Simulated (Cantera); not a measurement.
A closed system holds: 1 mol SiH4, a varied amount of C3H8, 15 mol H2, equilibrated at 1.00 Torr.

Cantera equilibrium calculation (NASA polynomials, part measured and part estimated; ideal gas, pure solids and liquids). Candidate condensed phases: C, C6H6, C7H8, C8H18, Si, SiC; 87 gas species. Mutual solubility and eutectic melting of coexisting phases are not modelled. Kinetics and transport are ignored.

### Question
What condenses at these points (T in K, n(C3H8) in mol): (1898, 0.055); (2298, 0.15); (2198, 0.092); (2398, 0.092); (1698, 0.15); (1798, 0.043); (1398, 0.071)?

### Answer
| T (K) | n(C3H8) in mol | condensed phases | Si condensed (%) |
|---|---|---|---|
| 1898 | 0.055 | Si + SiC | 82.3 |
| 2298 | 0.15 | C | 0.0 |
| 2198 | 0.092 | SiC | 10.5 |
| 2398 | 0.092 | gas only | 0.0 |
| 1698 | 0.15 | Si + SiC | 99.0 |
| 1798 | 0.043 | Si + SiC | 95.6 |
| 1398 | 0.071 | Si + SiC | 100.0 |
